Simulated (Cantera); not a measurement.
A perfectly stirred reactor is fed with 1.17 % C2H4, 1.65 % O2, 97.2 % N2, at 0.900 bar; it is held at 1373 K, and followed from long to short residence time.

Model: GRI-Mech 3.0 (53 species, 325 reactions), integrated in Cantera. GRI-Mech 3.0 was tuned for natural gas; its chemistry of ethylene as a main component is partial and can be far from experiment.

**Question.** Predict: x(C2H4) at τ = 0.720 s; x(O2) at τ = 0.720 s; x(CH2) at τ = 0.720 s; x(CO) at τ = 0.720 s; x(H) at τ = 0.720 s; x(C2H4) at τ = 14.0 ms; x(O2) at τ = 14.0 ms; x(CH2) at τ = 14.0 ms; x(CO) at τ = 14.0 ms; x(H) at τ = 14.0 ms.

**Answer.** 
```
Property                  Result
----------------------  --------
x(C2H4) at τ = 0.720 s  0.000192
x(O2) at τ = 0.720 s    0.000408
x(CH2) at τ = 0.720 s    5.07e-8
x(CO) at τ = 0.720 s      0.0120
x(H) at τ = 0.720 s      1.13e-5
x(C2H4) at τ = 14.0 ms  0.000948
x(O2) at τ = 14.0 ms     0.00211
x(CH2) at τ = 14.0 ms    1.08e-6
x(CO) at τ = 14.0 ms      0.0133
x(H) at τ = 14.0 ms      7.25e-5
```
